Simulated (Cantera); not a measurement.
A Cantera script and its output.

```python
import numpy as np
import cantera as ct

gas = ct.Solution("gri30.yaml")
gas.TPX = 1500, 180000, {'C2H4': 1, 'O2': 1.58, 'N2': 5.94}
reactor = ct.IdealGasReactor(gas, energy="on", clone=False)
net = ct.ReactorNet([reactor])
net.rtol, net.atol = 1e-08, 1e-16
show = ['C2H4', 'O2', 'HCO', 'NO', 'C2H2', 'H2O', 'O']
times = np.geomspace(6e-06, 1, 11)

steps = ct.SolutionArray(gas, extra=["t"])
rows = []
print(f"{'t/s':>10s}{'T/K':>9s}{'P/Pa':>11s}" + "".join(f"{s:>11s}" for s in show))
for t in times:
    while net.time < t:
        t_next = net.step()
        steps.append(gas.state, t=t_next)
    rows.append([np.interp(t, steps.t, y) for y in (steps.T, steps.P, *steps(*show).X.T)])
    print(f"{t:10.3e}{rows[-1][0]:9.1f}{rows[-1][1]:11.4g}" + "".join(f"{x:11.3e}" for x in rows[-1][2:]))
rate = np.gradient(steps.T, steps.t)
print("integrator steps:", len(steps.t))
if steps.T.max() > steps.T[0] + 200:
    print(f"time of steepest temperature rise: {steps.t[rate.argmax()]:.4e} s")
gas.TPX = 1500, 180000, {'C2H4': 1, 'O2': 1.58, 'N2': 5.94}
gas.equilibrate("UV")
print(f"equilibrium (UV): T = {gas.T:.1f} K  " + "  ".join(f"{s} {gas[s].X[0]:.3e}" for s in show))
```

Result:

```
       t/s      T/K       P/Pa       C2H4         O2        HCO         NO       C2H2        H2O          O
 6.000e-06   1500.0    1.8e+05  1.174e-01  1.854e-01  6.651e-08  3.324e-15  9.611e-06  9.433e-07  1.302e-07
 1.997e-05   3198.7  4.546e+05  3.561e-09  2.919e-04  2.229e-06  6.980e-04  1.983e-05  8.635e-02  8.593e-04
 6.645e-05   3085.2  4.419e+05  2.124e-17  5.593e-04  1.653e-06  1.565e-03  3.660e-13  8.107e-02  1.685e-03
 2.212e-04   3080.0  4.412e+05  2.131e-17  5.440e-04  1.647e-06  2.232e-03  3.644e-13  8.071e-02  1.652e-03
 7.360e-04   3079.7  4.412e+05  2.138e-17  5.420e-04  1.646e-06  2.300e-03  3.652e-13  8.068e-02  1.647e-03
 2.449e-03   3079.7  4.412e+05  2.138e-17  5.420e-04  1.646e-06  2.300e-03  3.652e-13  8.068e-02  1.647e-03
 8.152e-03   3079.7  4.412e+05  2.138e-17  5.420e-04  1.646e-06  2.300e-03  3.652e-13  8.068e-02  1.647e-03
 2.713e-02   3079.7  4.412e+05  2.138e-17  5.420e-04  1.646e-06  2.300e-03  3.652e-13  8.068e-02  1.647e-03
 9.029e-02   3079.7  4.412e+05  2.138e-17  5.420e-04  1.646e-06  2.300e-03  3.652e-13  8.068e-02  1.647e-03
 3.005e-01   3079.7  4.412e+05  2.138e-17  5.420e-04  1.646e-06  2.300e-03  3.652e-13  8.068e-02  1.647e-03
 1.000e+00   3079.7  4.412e+05  2.138e-17  5.420e-04  1.646e-06  2.300e-03  3.652e-13  8.068e-02  1.647e-03
integrator steps: 1560
time of steepest temperature rise: 1.6905e-05 s
equilibrium (UV): T = 3079.7 K  C2H4 2.258e-17  O2 5.420e-04  HCO 1.646e-06  NO 2.300e-03  C2H2 3.848e-13  H2O 8.068e-02  O 1.647e-03
```

Cantera simulation using GRI-Mech 3.0 (53 species, 325 reactions); the numbers are that mechanism's predictions, not measurements. GRI-Mech 3.0 was tuned for natural gas; its chemistry of ethylene as a main component is partial and can be far from experiment. Above 3000 K some thermodynamic fits are extrapolated.
